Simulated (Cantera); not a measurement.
Cantera with NASA thermochemical tables; ideal gases at 1 bar, condensed phases pure. Values are per mole of reaction as written; species without (g) are pure solids or liquids, kept so even where they would boil at 1 bar.

Task: Between 300 and 1350 K, where is each reaction favourable under standard conditions?
- OH(g) + 2 CrN ⇌ NO(g) + Cr₂N + H(g)

Result: 
- OH(g) + 2 CrN ⇌ NO(g) + Cr₂N + H(g): ΔG° is 339 kJ at 300 K and 202 kJ at 1350 K; it stays positive (K < 1). ΔH° is 384 kJ and ΔS° 135 J/K at 1350 K.
